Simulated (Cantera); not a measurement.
An isothermal, constant-pressure homogeneous reactor starts with CH₄ : H₂ : CO₂ = 0.017 : 1 : 0.0075 (molar parts), at 1273 K and 0.0148 atm. Integrator tolerance rtol = 1e-08.

Computed with Cantera and GRI-Mech 3.0 (53 species, 325 reactions). GRI-Mech 3.0 stops at C3 and has no aromatics, soot or wall deposition, so with more carbon than oxygen in the feed, carbon stays in small species such as C2H2 where larger ones or solid carbon would form. Radical loss at walls, strong at low pressure, is not modelled.

Question: What does this change do: temperature 1273 to 2775 K?

Answer: 
```csv
quantity,before,after
x(CH₄) at 300 s,0.0164 (gas-phase equilibrium 0.00699),1.88e-7 (gas-phase equilibrium 1.88e-7)
x(H₂) at 300 s,0.971 (gas-phase equilibrium 0.978),0.535 (gas-phase equilibrium 0.535)
x(CO₂) at 300 s,0.00226 (gas-phase equilibrium 4.20e-10),7.97e-12 (gas-phase equilibrium 8.00e-12)
x(C₂H) at 300 s,<1e-12 (gas-phase equilibrium 2.12e-12),0.000316 (gas-phase equilibrium 0.000316)
x(CH₂CO) at 300 s,2.49e-10 (gas-phase equilibrium 2.27e-10),1.76e-11 (gas-phase equilibrium 1.77e-11)
x(CH₂) at 300 s,4.74e-12 (gas-phase equilibrium 2.79e-12),3.88e-6 (gas-phase equilibrium 3.90e-6)
x(H₂O₂) at 300 s,<1e-12 (gas-phase equilibrium <1e-12),<1e-12 (gas-phase equilibrium <1e-12)
```

Question: What does this change do: temperature 1273 to 2673 K?

Answer: 
```csv
quantity,before,after
x(CH₄) at 300 s,0.0164 (gas-phase equilibrium 0.00699),3.63e-7 (gas-phase equilibrium 3.66e-7)
x(H₂) at 300 s,0.971 (gas-phase equilibrium 0.978),0.646 (gas-phase equilibrium 0.646)
x(CO₂) at 300 s,0.00226 (gas-phase equilibrium 4.20e-10),1.01e-11 (gas-phase equilibrium 1.01e-11)
x(C₂H) at 300 s,<1e-12 (gas-phase equilibrium 2.12e-12),0.000187 (gas-phase equilibrium 0.000187)
x(CH₂CO) at 300 s,2.49e-10 (gas-phase equilibrium 2.27e-10),2.39e-11 (gas-phase equilibrium 2.40e-11)
x(CH₂) at 300 s,4.74e-12 (gas-phase equilibrium 2.79e-12),2.92e-6 (gas-phase equilibrium 2.94e-6)
x(H₂O₂) at 300 s,<1e-12 (gas-phase equilibrium <1e-12),<1e-12 (gas-phase equilibrium <1e-12)
```
